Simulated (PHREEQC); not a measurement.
PHREEQC input (ion-association model, phreeqc.dat):

```
SOLUTION 1
  temp 25
  units mmol/kgw
  pH 7 charge
  N(5) 6.1
  Si 0.65
  B 0.16
END
```

Output (species under 1e-08 mol/kgw left out):

```
Initial solution 1.

-----------------------------Solution composition------------------------------

	Elements           Molality       Moles

	B                 1.600e-04   1.600e-04
	N(5)              6.100e-03   6.100e-03
	Si                6.500e-04   6.500e-04

----------------------------Description of solution----------------------------

                                       pH  =   2.247      Charge balance
                                       pe  =   4.000
    Specific Conductance (µS/cm,  25°C)  = 2426
                        Density (g/cm³)  =   0.99728
                               Volume (L)  =   1.00319
                        Activity of water  =   1.000
                 Ionic strength (mol/kgw)  =   6.100e-03
                       Mass of water (kg)  =   1.000e+00
                 Total alkalinity (eq/kg)  =  -6.100e-03
                       Temperature (°C)  =  25.00
                  Electrical balance (eq)  =   4.515e-14
 Percent error, 100*(Cat-|An|)/(Cat+|An|)  =   0.00
                               Iterations  =  10
                                  Total H  = 1.110216e+02
                                  Total O  = 5.552760e+01

----------------------------Distribution of species----------------------------

                                               Log       Log       Log    mole V
   Species          Molality    Activity  Molality  Activity     Gamma  cm³/mol

   H+              6.100e-03   5.662e-03    -2.215    -2.247    -0.032      0.00
   H2O             5.551e+01   9.998e-01     1.744    -0.000     0.000     18.07
B             1.600e-04
   H3BO3           1.600e-04   1.602e-04    -3.796    -3.795     0.001     39.23
N(5)          6.100e-03
   NO3-            6.100e-03   5.602e-03    -2.215    -2.252    -0.037     29.53
Si            6.500e-04
   H4SiO4          6.500e-04   6.509e-04    -3.187    -3.186     0.001     52.08

------------------------------Saturation indices-------------------------------

  Phase               SI** log IAP   log K(298 K,   1 atm)

  Chalcedony        0.37     -3.19   -3.55  SiO2
  H2(g)           -12.54    -15.64   -3.10  H2
  H2O(g)           -1.50     -0.00    1.50  H2O
  O2(g)           -58.20    -61.09   -2.89  O2
  Quartz            0.79     -3.19   -3.98  SiO2
  SiO2(a)          -0.47     -3.19   -2.71  SiO2

**For a gas, SI = log10(fugacity). Fugacity = pressure * phi / 1 atm.
  For ideal gases, phi = 1.
```

Precipitation was switched off in this run. Examples of supersaturated solids here: Quartz (slow to form), Chalcedony (slow to form). Others may be too. Species that the database lacks are ignored. Rows of some solids may be left out of the saturation table. The pe isn't typed and stays at its default of 4, so the indices of metals, sulfur and redox gases mean little.
